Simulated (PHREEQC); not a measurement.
H3PO4 is added in steps, without added water, to 1 kg of water holding 3.9 mmol/kgw CuCl2, 1.2 mmol/kgw HNO3 and 0.12 mmol/kgw NaCl, at 85 °C. Oxygen alone is held at its pressure in air (log pO2 = -0.68). The system is closed to CO2. Only these solids could form: Tenorite, Atacamite, Cu2(OH)3NO3, Cu3(PO4)2:3H2O, Halite.

Base run: PHREEQC, ion-association model, wateq4f.dat. Each further column changes one thing. The table gives H3PO4 (mol/kgw).

| H3PO4 added (mol) | base | HNO3 left out | CuCl2 left out | temperature from 85 to 70 °C | no solid may form |
|---|---|---|---|---|---|
| 0 | 0 | 0 | 0 | 0 | 0 |
| 0.0033 | 0.00132 | 0.00106 | 0.00139 | 0.00124 | 0.00132 |
| 0.0066 | 0.00321 | 0.00288 | 0.00333 | 0.00306 | 0.00321 |
| 0.0099 | 0.00535 | [?] | 0.00551 | 0.00514 | 0.00535 |
| 0.0132 | 0.00764 | 0.00725 | 0.00783 | [?] | 0.00764 |
| 0.0165 | 0.0100 | [?] | 0.0103 | 0.00971 | 0.0100 |
| 0.0198 | 0.0125 | 0.0121 | [?] | 0.0121 | 0.0125 |
| 0.0231 | 0.0150 | 0.0146 | 0.0153 | 0.0146 | 0.0150 |
| 0.0264 | 0.0176 | 0.0172 | [?] | 0.0171 | 0.0176 |
| 0.0297 | 0.0202 | 0.0198 | 0.0205 | 0.0197 | 0.0202 |
| 0.033 | 0.0228 | 0.0224 | 0.0232 | [?] | 0.0228 |

Problem. What belongs in the gaps?

Solution. 
- 0.0099, HNO3 left out: 0.00498
- 0.0132, temperature from 85 to 70 °C: 0.00737
- 0.0165, HNO3 left out: 0.00962
- 0.0198, CuCl2 left out: 0.0127
- 0.0264, CuCl2 left out: 0.0179
- 0.033, temperature from 85 to 70 °C: 0.0223

H3PO4, which wateq4f.dat lacks, is added to it with the constant of phreeqc.dat. Away from 25 °C the constants follow the database's enthalpies or fits; those with neither stay at their 25 °C values. The database has no phosphate complexes of Cu. Solids allowed in the column 'HNO3 left out': Tenorite, Atacamite, Cu3(PO4)2:3H2O, Halite. Solids allowed in the column 'CuCl2 left out': Halite.
